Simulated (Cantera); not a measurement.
Charge: 1 mol C, 3.3 mol CO2, 5.6 mol N2, held at 100 Torr.

Method: chemical equilibrium by Gibbs-energy minimisation in Cantera with the NASA 1993 tables (ideal gas, pure condensed phases). Candidate condensed phases: C; 24 gas species. The numbers say what is thermodynamically allowed, not how fast it happens. All values below are at 1725 °C.

Base state: N2 0.566, CO2 0.232, CO 0.202, NO 5.76e-5, O2 1.67e-5 (mole fractions); condensed: gas only.

Problem. What changes in the equilibrium state with this change: CO2 from 3.3 to 0.22 mol?

Solution. 
```tsv
species	before	after
N2	0.566	0.927
CO	0.202	0.0728
CO2	0.232	1.83e-8
NO	5.76e-5	<1e-9
O2	1.67e-5	<1e-9
C(graphite), mol	0	0.780
```
